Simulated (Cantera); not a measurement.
## Gas-phase reforming

A perfectly stirred reactor is fed with CH₄ : H₂O = 0.13 : 1.4 (molar parts), at 2780 Torr; it is held at 1398 K, and followed from long to short residence time.

Detailed kinetics in Cantera: GRI-Mech 3.0 (53 species, 325 reactions).

| τ (s) | x CH₄ | x H₂O | x H₂O₂ | x H₂ | x CH₂O |
|---|---|---|---|---|---|
| 2.6 | 0.0536 | 0.868 | <1e-12 | 0.0599 | 2.05e-6 |
| 0.67 | 0.0680 | 0.897 | <1e-12 | 0.0265 | 3.47e-6 |
| 0.18 | 0.0783 | 0.909 | <1e-12 | 0.00900 | 4.20e-6 |
| 0.046 | 0.0830 | 0.914 | <1e-12 | 0.00215 | 3.71e-6 |
| 0.012 | 0.0845 | 0.915 | <1e-12 | 0.000412 | 1.88e-6 |
| 0.0031 | 0.0848 | 0.915 | <1e-12 | 7.62e-5 | 3.71e-7 |
| 0.00082 | 0.0849 | 0.915 | <1e-12 | 1.72e-5 | 4.74e-8 |
x: mole fraction; the columns are a selection and need not sum to one.
